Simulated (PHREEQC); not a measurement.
Predominance of Mn at 25 °C: total Mn 1e-05 mol/kgw, C(4) 0.045, in an inert sodium salt; pH is set by adding NaOH or an inert acid, and the ionic strength runs from 0.23 to 0.42 mol/kgw over the map. No CO2 enters from the air. The second axis is pe, inside the stability field of water, with full redox equilibrium; C(-4) is shut off. Only these solids could form: Rhodochrosite, Pyrochroite, Pyrolusite, Manganite, Hausmannite, Bixbyite.  Each point names the form that holds most of the Mn.

Model: ion-association model, wateq4f.dat, run in PHREEQC.

At pe = -5.5, how does the predominant form change with pH (grid from 6 to 13, step 1)?

Mn+2 at pH 6; Rhodochrosite (solid) at pH 7 to 12; Pyrochroite (solid) at pH 13.

At pe = -1, how does the predominant form change with pH (grid from 2 to 13, step 1)?

Mn+2 at pH 2 to 6; Rhodochrosite (solid) at pH 7 to 11; Hausmannite (solid) at pH 12 to 13.

Phases and species missing from the database can't appear, and slow reactions may keep a real system off this map.
